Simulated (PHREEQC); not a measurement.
Dissolve 0.24 mol MnCl2 and 0.013 mol Fe(NO3)3 per kg of water at 25 °C. Closed to the air; pH follows from the charge balance.

The numbers come from PHREEQC with the ion-association model, phreeqc.dat.

Task: Give the saturation index SI = log(IAP/K) of Fe(OH)3(a) (Fe(OH)3), Hematite (Fe2O3), Goethite (FeOOH), before anything precipitates. Which could form?

Result: Fe(OH)3(a) -0.93; Hematite +11.95; Goethite +4.97. Supersaturated: Hematite, Goethite. (pH 2.60.)

A positive SI says that a solid can form, not how fast.
